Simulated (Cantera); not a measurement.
# Dilute partial oxidation

An isothermal, constant-pressure homogeneous reactor starts with 0.285 % C₂H₄, 1.57 % O₂, 98.1 % N₂, at 1500 K and 101000 Pa.

Detailed kinetics in Cantera: GRI-Mech 3.0 (53 species, 325 reactions). GRI-Mech 3.0 was tuned for natural gas; its chemistry of ethylene as a main component is partial and can be far from experiment.

```json
[
 {"t (s)": "0.000200", "x C₂H₄": "0.00256", "x O₂": "0.0155", "x C₂H": "1.66e-8", "x H": "8.00e-5", "x HCO": "1.21e-6", "x H₂O": "9.26e-5", "x N₂O": "9.16e-10"},
 {"t (s)": "0.000719", "x C₂H₄": "<1e-12", "x O₂": "0.00837", "x C₂H": "<1e-12", "x H": "0.00105", "x HCO": "3.25e-9", "x H₂O": "0.00460", "x N₂O": "2.50e-7"},
 {"t (s)": "0.00258", "x C₂H₄": "<1e-12", "x O₂": "0.00742", "x C₂H": "<1e-12", "x H": "0.000273", "x HCO": "2.74e-10", "x H₂O": "0.00525", "x N₂O": "3.27e-7"},
 {"t (s)": "0.00928", "x C₂H₄": "<1e-12", "x O₂": "0.00718", "x C₂H": "<1e-12", "x H": "1.53e-5", "x HCO": "2.72e-12", "x H₂O": "0.00561", "x N₂O": "5.25e-7"},
 {"t (s)": "0.0334", "x C₂H₄": "<1e-12", "x O₂": "0.00716", "x C₂H": "<1e-12", "x H": "6.59e-7", "x HCO": "<1e-12", "x H₂O": "0.00567", "x N₂O": "4.94e-7"},
 {"t (s)": "0.120", "x C₂H₄": "<1e-12", "x O₂": "0.00716", "x C₂H": "<1e-12", "x H": "4.23e-8", "x HCO": "<1e-12", "x H₂O": "0.00568", "x N₂O": "1.22e-7"},
 {"t (s)": "0.431", "x C₂H₄": "<1e-12", "x O₂": "0.00716", "x C₂H": "<1e-12", "x H": "7.92e-9", "x HCO": "<1e-12", "x H₂O": "0.00569", "x N₂O": "2.13e-8"},
 {"t (s)": "1.55", "x C₂H₄": "<1e-12", "x O₂": "0.00716", "x C₂H": "<1e-12", "x H": "6.28e-9", "x HCO": "<1e-12", "x H₂O": "0.00569", "x N₂O": "1.74e-8"},
 {"t (s)": "5.57", "x C₂H₄": "<1e-12", "x O₂": "0.00716", "x C₂H": "<1e-12", "x H": "6.28e-9", "x HCO": "<1e-12", "x H₂O": "0.00569", "x N₂O": "1.74e-8"},
 {"t (s)": "20.0", "x C₂H₄": "<1e-12", "x O₂": "0.00716", "x C₂H": "<1e-12", "x H": "6.28e-9", "x HCO": "<1e-12", "x H₂O": "0.00569", "x N₂O": "1.74e-8"}
]
```
x: mole fraction; the columns are a selection and need not sum to one.

Equilibrium at this temperature and pressure: C₂H₄ <1e-12, O₂ 0.00704, C₂H <1e-12, H 6.31e-9, HCO <1e-12, H₂O 0.00569, N₂O 1.73e-8 (gas phase only).
